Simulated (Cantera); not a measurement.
Input: 1 mol CHF3, 0.032 mol CH4, equilibrated at 3325 K and 0.170 bar.

Equilibrium computed with Cantera from the NASA thermochemical tables; the gas is ideal and each condensed phase is pure. Candidate condensed phases: C, C6H6, C7H8, C8H18; 95 gas species. Kinetics and transport are ignored.

Base state: F 0.438, HF 0.362, CF 0.0926, CF2 0.0462, C3 0.0412, H 0.00777, C 0.00484, C2 0.00447 (mole fractions); condensed: C(graphite).

What changes in the equilibrium state with this change: temperature from 3325 K to 3225 K?


| species | before | after |
|---|---|---|
| F | 0.438 | 0.437 |
| HF | 0.362 | 0.388 |
| CF | 0.0926 | 0.0779 |
| C3 | 0.0412 | 0.0170 |
| CF2 | 0.0462 | 0.0699 |
| CF4 | 6.77e-6 | 2.81e-5 |
| C5 | 0.00183 | 0.000585 |
| C4 | 0.000324 | 0.000105 |
| C2H | 0.000294 | 0.000113 |
| C2 | 0.00447 | 0.00180 |
| C(graphite), mol | 0.156 | 0.433 |

What changes in the equilibrium state with this change: temperature from 3325 K to 1375 K?


```csv
species,before,after
HF,0.362,0.707
CF4,6.77e-6,0.293
CF2,0.0462,7.30e-6
F,0.438,5.46e-7
CF,0.0926,<1e-9
C3,0.0412,<1e-9
H,0.00777,<1e-9
C,0.00484,<1e-9
C2,0.00447,<1e-9
"C(graphite), mol",0.156,0.564
```
Gases not in the tables: C2F6 and larger saturated fluorocarbons.
